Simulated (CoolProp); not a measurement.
A single-stage vapour-compression cycle with the fluid: evaporating at 248.15 K (dew point), condensing at 293.15 K (bubble point), superheat 0 K, subcooling 8 K, compressor efficiency 0.85, no pressure losses. The same conditions are run with several fluids, on thermodynamics alone (safety and materials aside).

Computed with CoolProp (reference Helmholtz-energy equation of state of each fluid (R1336mzz(E): Akasaka 2023; R1234yf: Lemmon 2022; R13: Platzer 1990; R236FA: Pan 2012; chlorine: Thol 2021; R1224YDZ: Akasaka 2023)). The equations of Platzer and Polt are older, rougher fits.

```tsv
fluid	cooling COP	pressure ratio	discharge temperature (K)	refrigerating effect (kJ/kg)	volumetric capacity (kJ/m³)
R1336mzz(E)	4.05	7.56	293.1	125	216
R1234yf	3.99	4.82	296.5	131	937
R13	3.22	3.24	309.8	71.3	4420
R236FA	4.06	6.75	293.4	127	324
chlorine	4.05	4.57	379.3	246	1300
R1224YDZ	4.18	7.66	301.2	147	173
```

The compression ends wet for: R1336mzz(E).
